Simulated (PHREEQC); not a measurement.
## Buffer: an equilibrium model

Make-up at 25 °C: 0.0029 mol H3PO4, 0.25 mol Na2HPO4 and 0.00027 mol NaCl per kg of water. Closed to the air; pH follows from the charge balance.

The numbers come from PHREEQC with the ion-association model, phreeqc.dat.

Each row changes one thing in this solution. This is a speciation only: nothing precipitates in the calculation.

```csv
case,pH,ionic strength (mol/kgw),Na+ (mol/kgw),HPO4-2 (mol/kgw),NaHPO4- (mol/kgw),H2PO4- (mol/kgw)
as made,8.21,0.670,0.462,0.208,0.0386,0.00599
temperature from 25 to 60 °C,8.09,…,0.465,0.211,0.0355,0.00614
NaCl left out,8.21,0.670,0.461,0.208,0.0386,0.00599
0.05 mol/kgw NaHCO3 added,…,…,0.503,0.204,0.0407,0.00772
H3PO4 from 0.0029 to 0.00319 mol/kgw,8.17,0.670,0.462,0.208,0.0386,0.00656
0.13 mol/kgw NaBF4 added,5.67,0.619,0.597,0.0222,0.00543,0.225
H3PO4 left out,8.95,0.674,0.462,0.209,0.0387,0.00108
```

Fill in the missing entries.


- temperature from 25 to 60 °C, ionic strength (mol/kgw): 0.677
- 0.05 mol/kgw NaHCO3 added, pH: 8.08
- 0.05 mol/kgw NaHCO3 added, ionic strength (mol/kgw): 0.709

The ionic strength passes 0.7 mol/kgw, the rough limit of the ion-association models, in 0.05 mol/kgw NaHCO3 added. At this temperature some constants are extrapolated from 25 °C, and those without enthalpy data are left unchanged. Real BF4- forms and hydrolyses slowly; the run takes it at equilibrium.
